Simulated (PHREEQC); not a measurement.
PHREEQC input (Pitzer model, pitzer.dat):

```
SOLUTION 1
  temp 30
  units mol/kgw
  pH 7 charge
  C(4) 0.8
  Na 1.6
  Br 3.3
  K 3.3
END
```

Output (species under 1e-10 mol/kgw left out):

```
Initial solution 1.

-----------------------------Solution composition------------------------------

	Elements           Molality       Moles

	Br                3.300e+00   3.300e+00
	C(4)              8.000e-01   8.000e-01
	K                 3.300e+00   3.300e+00
	Na                1.600e+00   1.600e+00

----------------------------Description of solution----------------------------

                                       pH  =  11.597      Charge balance
                                       pe  =   4.000
    Specific Conductance (µS/cm,  30°C)  = 228367
                        Density (g/cm³)  =   1.29627
                               Volume (L)  =   1.13990
                        Activity of water  =   0.847
                 Ionic strength (mol/kgw)  =   5.693e+00
                       Mass of water (kg)  =   1.000e+00
                 Total alkalinity (eq/kg)  =   1.600e+00
                       Total CO2 (mol/kg)  =   8.000e-01
                       Temperature (°C)  =  30.00
                  Electrical balance (eq)  =  -6.127e-12
 Percent error, 100*(Cat-|An|)/(Cat+|An|)  =  -0.00
                               Iterations  =  17
                         Gamma iterations  =   5
                      Osmotic coefficient  =   1.02219
                         Density of water  =   0.99564
                                  Total H  = 1.110261e+02
                                  Total O  = 5.791306e+01

----------------------------Distribution of species----------------------------

                                                    MacInnes  MacInnes
                                MacInnes       Log       Log       Log    mole V
   Species          Molality    Activity  Molality  Activity     Gamma  cm³/mol

   OH-             6.845e-03   4.913e-03    -2.165    -2.309    -0.144      4.58
   H2O             5.551e+01   8.472e-01     1.744    -0.072     0.000     18.09
Br            3.300e+00
   Br-             3.300e+00   2.293e+00     0.519     0.360    -0.158     26.38
C(4)          8.000e-01
   CO3-2           7.932e-01   4.766e-02    -0.101    -1.322    -1.221      8.25
   HCO3-           6.845e-03   2.398e-03    -2.165    -2.620    -0.456     36.19
   CO2             8.103e-09   1.489e-08    -8.091    -7.827     0.264     34.68
K             3.300e+00
   K+              3.300e+00   2.053e+00     0.519     0.312    -0.206     12.01
Na            1.600e+00
   Na+             1.600e+00   1.135e+00     0.204     0.055    -0.149      1.28

------------------------------Saturation indices-------------------------------

  Phase               SI** log IAP   log K(303 K,   1 atm)

  CO2(g)           -6.30     -7.83   -1.52  CO2
  H2O(g)           -1.45     -0.07    1.38  H2O
  Kalicinite       -2.67    -12.61   -9.94  KHCO3
  Nahcolite        -2.12    -12.86  -10.74  NaHCO3
  Natron           -1.11     -1.93   -0.82  Na2CO3:10H2O
  Trona            -2.84    -14.22  -11.38  Na3H(CO3)2:2H2O

**For a gas, SI = log10(fugacity). Fugacity = pressure * phi / 1 atm.
  For ideal gases, phi = 1.
```

No solid was allowed to form. In brines, pH and single-ion activities rest on the MacInnes convention. Rows of some solids may be left out of the saturation table. The pe isn't typed and stays at its default of 4, so the indices of metals, sulfur and redox gases mean little.
